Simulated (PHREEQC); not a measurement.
Part of a PHREEQC output (ion-association model, phreeqc.dat) (species under 1e-09 mol/kgw left out):

```
Initial solution 1.

-----------------------------Solution composition------------------------------

	Elements           Molality       Moles

	Br                4.500e-02   4.500e-02
	C(4)              3.413e-03   3.413e-03  Equilibrium with CO2(g)
	Na                4.500e-02   4.500e-02

----------------------------Description of solution----------------------------

                                       pH  =   4.401      Charge balance
                                       pe  =   4.000
    Specific Conductance (µS/cm,  25°C)  = 4957
                        Density (g/cm³)  =   1.00064
                               Volume (L)  =   1.00414
                        Activity of water  =   0.998
                 Ionic strength (mol/kgw)  =   4.505e-02
                       Mass of water (kg)  =   1.000e+00
                 Total alkalinity (eq/kg)  =  -1.135e-16
                       Total CO2 (mol/kg)  =   3.413e-03
                       Temperature (°C)  =  25.00
                  Electrical balance (eq)  =   9.026e-17
 Percent error, 100*(Cat-|An|)/(Cat+|An|)  =   0.00
                               Iterations  =   6
                                  Total H  = 1.110125e+02
                                  Total O  = 5.551309e+01

----------------------------Distribution of species----------------------------

                                               Log       Log       Log    mole V
   Species          Molality    Activity  Molality  Activity     Gamma  cm³/mol

   H+              4.633e-05   3.975e-05    -4.334    -4.401    -0.067      0.00
   H2O             5.551e+01   9.984e-01     1.744    -0.001     0.000     18.07
Br            4.500e-02
   Br-             4.500e-02   3.662e-02    -1.347    -1.436    -0.090     24.72
C(4)          3.413e-03
   CO2             3.366e-03   3.401e-03    -2.473    -2.468     0.005     34.43
   HCO3-           4.554e-05   3.799e-05    -4.342    -4.420    -0.079     24.96
   NaHCO3          7.904e-07   7.986e-07    -6.102    -6.098     0.005      1.80
   (CO2)2          2.101e-07   2.123e-07    -6.678    -6.673     0.005     68.87
Na            4.500e-02
   Na+             4.500e-02   3.738e-02    -1.347    -1.427    -0.081     -1.23
   NaHCO3          7.904e-07   7.986e-07    -6.102    -6.098     0.005      1.80

------------------------------Saturation indices-------------------------------

  Phase               SI** log IAP   log K(298 K,   1 atm)

  CO2(g)           -1.00     -2.47   -1.47  CO2	 Pressure   0.1 atm, phi 0.999
  H2(g)           -16.85    -19.95   -3.10  H2
  H2O(g)           -1.50     -0.00    1.50  H2O
  O2(g)           -49.59    -52.48   -2.89  O2

**For a gas, SI = log10(fugacity). Fugacity = pressure * phi / 1 atm.
  For ideal gases, phi = 1.
```

Problem. What share of the C does its main species hold, and what mean charge does dissolved C carry?

Solution. CO2 holds 99 % of the C; over all its species the charge per C is -0.01.

This is a speciation only: nothing precipitates in the calculation. Rows of some solids may be left out of the saturation table. The pe isn't typed and stays at its default of 4, so the indices of metals, sulfur and redox gases mean little.
